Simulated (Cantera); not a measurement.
An adiabatic, constant-volume homogeneous reactor starts with CH4 : O2 : N2 = 1 : 3.77 : 14.2 (molar parts), at 1275 K and 1000000 Pa. Integrator tolerance rtol = 1e-08.

Cantera simulation using GRI-Mech 3.0 (53 species, 325 reactions); the numbers are that mechanism's predictions, not measurements.

Q: What does this change do: O2 3.77 to 2 parts?

A: 
| quantity | before | after |
|---|---|---|
| time of steepest temperature rise | 1.42 ms | 3.44 ms |
| temperature at 0.200 s | 2555 K | 2631 K |
| equilibrium temperature | 2555 K | 2631 K |
| x(CH4) at 0.200 s | <1e-12 (gas-phase equilibrium <1e-12) | <1e-12 (gas-phase equilibrium <1e-12) |
| x(O2) at 0.200 s | 0.0842 (gas-phase equilibrium 0.0842) | 0.00436 (gas-phase equilibrium 0.00436) |
| x(C2H6) at 0.200 s | <1e-12 (gas-phase equilibrium <1e-12) | <1e-12 (gas-phase equilibrium <1e-12) |
| x(H2O2) at 0.200 s | 1.04e-6 (gas-phase equilibrium 1.04e-6) | 3.03e-7 (gas-phase equilibrium 3.03e-7) |
| x(CH2CO) at 0.200 s | <1e-12 (gas-phase equilibrium <1e-12) | <1e-12 (gas-phase equilibrium <1e-12) |
